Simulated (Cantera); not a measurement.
An adiabatic, constant-volume homogeneous reactor starts with C₂H₄ : O₂ : N₂ = 1 : 3.66 : 13.8 (molar parts), at 1750 K and 750 Torr. Integrator tolerance rtol = 1e-08.

Cantera simulation using GRI-Mech 3.0 (53 species, 325 reactions); the numbers are that mechanism's predictions, not measurements. GRI-Mech 3.0 was tuned for natural gas; its chemistry of ethylene as a main component is partial and can be far from experiment.

```csv
quantity,before,after
time of steepest temperature rise,14.7 µs,2.34 µs
temperature at 1.00 s,2976 K,3167 K
equilibrium temperature,2976 K,3167 K
x(C₂H₄) at 1.00 s,<1e-12 (gas-phase equilibrium <1e-12),<1e-12 (gas-phase equilibrium <1e-12)
x(O₂) at 1.00 s,0.0441 (gas-phase equilibrium 0.0441),0.0400 (gas-phase equilibrium 0.0400)
x(HO₂) at 1.00 s,1.25e-5 (gas-phase equilibrium 1.25e-5),2.81e-5 (gas-phase equilibrium 2.81e-5)
x(C₂H₆) at 1.00 s,<1e-12 (gas-phase equilibrium <1e-12),<1e-12 (gas-phase equilibrium <1e-12)
x(C₂H) at 1.00 s,<1e-12 (gas-phase equilibrium <1e-12),<1e-12 (gas-phase equilibrium <1e-12)
x(CH₃) at 1.00 s,<1e-12 (gas-phase equilibrium <1e-12),<1e-12 (gas-phase equilibrium <1e-12)
```

Problem. Which change was made?
A) pressure from 750 Torr to 12000 Torr
B) C2H4 1 to 1.5 parts
C) pressure from 750 Torr to 5480 Torr
D) N2 13.8 to 29 parts

Solution. C, pressure from 750 Torr to 5480 Torr
